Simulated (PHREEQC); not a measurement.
Part of a PHREEQC output (ion-association model, phreeqc.dat) (species under 1e-09 mol/kgw left out):

```
Initial solution 1.

-----------------------------Solution composition------------------------------

	Elements           Molality       Moles

	C(4)              1.000e-03   1.000e-03
	K                 2.900e-02   2.900e-02
	Na                2.000e-03   2.000e-03
	Si                7.900e-07   7.900e-07

----------------------------Description of solution----------------------------

                                       pH  =  12.382      Charge balance
                                       pe  =   4.000
    Specific Conductance (µS/cm,  25°C)  = 7213
                        Density (g/cm³)  =   0.99863
                               Volume (L)  =   1.00311
                        Activity of water  =   0.999
                 Ionic strength (mol/kgw)  =   3.196e-02
                       Mass of water (kg)  =   1.000e+00
                 Total alkalinity (eq/kg)  =   3.100e-02
                       Total CO2 (mol/kg)  =   1.000e-03
                       Temperature (°C)  =  25.00
                  Electrical balance (eq)  =  -3.469e-17
 Percent error, 100*(Cat-|An|)/(Cat+|An|)  =  -0.00
                               Iterations  =  11
                                  Total H  = 1.110414e+02
                                  Total O  = 5.553822e+01

----------------------------Distribution of species----------------------------

                                               Log       Log       Log    mole V
   Species          Molality    Activity  Molality  Activity     Gamma  cm³/mol

   OH-             2.900e-02   2.437e-02    -1.538    -1.613    -0.076     -3.93
   H2O             5.551e+01   9.990e-01     1.744    -0.000     0.000     18.07
C(4)          1.000e-03
   CO3-2           9.756e-04   5.157e-04    -3.011    -3.288    -0.277     -4.70
   NaCO3-          1.909e-05   1.615e-05    -4.719    -4.792    -0.072     -0.75
   HCO3-           5.351e-06   4.562e-06    -5.272    -5.341    -0.069     24.89
   NaHCO3          4.285e-09   4.316e-09    -8.368    -8.365     0.003      1.80
K             2.900e-02
   K+              2.900e-02   2.439e-02    -1.538    -1.613    -0.075      9.13
Na            2.000e-03
   Na+             1.981e-03   1.682e-03    -2.703    -2.774    -0.071     -1.27
   NaCO3-          1.909e-05   1.615e-05    -4.719    -4.792    -0.072     -0.75
   NaHCO3          4.285e-09   4.316e-09    -8.368    -8.365     0.003      1.80
Si            7.900e-07
   H3SiO4-         6.250e-07   5.273e-07    -6.204    -6.278    -0.074     28.11
   H2SiO4-2        1.635e-07   8.644e-08    -6.786    -7.063    -0.277     (0)
   H4SiO4          1.473e-09   1.484e-09    -8.832    -8.829     0.003     52.08

------------------------------Saturation indices-------------------------------

  Phase               SI** log IAP   log K(298 K,   1 atm)

  Chalcedony       -5.28     -8.83   -3.55  SiO2
  CO2(g)           -9.90    -11.37   -1.47  CO2
  H2(g)           -32.81    -35.91   -3.10  H2
  H2O(g)           -1.50     -0.00    1.50  H2O
  O2(g)           -17.66    -20.55   -2.89  O2
  Quartz           -4.85     -8.83   -3.98  SiO2
  SiO2(a)          -6.12     -8.83   -2.71  SiO2

**For a gas, SI = log10(fugacity). Fugacity = pressure * phi / 1 atm.
  For ideal gases, phi = 1.
```

Q: What share of the Si does its main species hold, and what mean charge does dissolved Si carry?

A: H3SiO4- holds 79 % of the Si; over all its species the charge per Si is -1.21.

This is a speciation only: nothing precipitates in the calculation. Species that the database lacks are ignored. Rows of some solids may be left out of the saturation table. The pe isn't typed and stays at its default of 4, so the indices of metals, sulfur and redox gases mean little.
